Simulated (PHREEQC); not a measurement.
0.5 mol of Matlockite (PbClF) is brought to equilibrium with 1 kg of water, with rising amounts of NH4HSO4, at 25 °C. O2 is buffered at 0.21 atm. The system is closed to CO2. The run lets Matlockite, PbF2, Litharge, Anglesite, Cotunnite, Laurionite, Larnakite precipitate or redissolve, and no other solid.

Computed with PHREEQC (ion-association model, wateq4f.dat).

| NH4HSO4 added (mol) | pH | dissolved Pb (mol/kgw) | dissolved Cl (mol/kgw) |
|---|---|---|---|
| 0 | 5.61 | 0.000824 | 0.000824 |
| 0.00833 | 2.64 | 7.47e-5 | 0.00751 |
| 0.0167 | 2.41 | 4.69e-5 | 0.0142 |
| 0.025 | 2.27 | ___ | 0.0206 |
| 0.0333 | 2.17 | 3.54e-5 | ___ |
| 0.0417 | 2.09 | ___ | 0.0326 |
| 0.05 | ___ | 3.22e-5 | 0.0383 |
| 0.0583 | 1.96 | 3.15e-5 | 0.0439 |
| 0.0667 | 1.91 | ___ | 0.0495 |
| 0.075 | ___ | ___ | 0.0549 |
| 0.0833 | 1.82 | 3.05e-5 | ___ |
| 0.0917 | 1.78 | 3.03e-5 | 0.0654 |
| 0.1 | 1.74 | 3.03e-5 | 0.0706 |

Task: Some entries are withheld; supply them.

Result: 
- 0.025, dissolved Pb (mol/kgw): 3.90e-5
- 0.0333, dissolved Cl (mol/kgw): 0.0266
- 0.0417, dissolved Pb (mol/kgw): 3.34e-5
- 0.05, pH: 2.02
- 0.0667, dissolved Pb (mol/kgw): 3.10e-5
- 0.075, pH: 1.86
- 0.075, dissolved Pb (mol/kgw): 3.07e-5
- 0.0833, dissolved Cl (mol/kgw): 0.0602

Species that the database lacks are ignored. wateq4f.dat counts part of the HF as a dimer, H2F2, which phreeqc.dat doesn't know; its constant is uncertain.
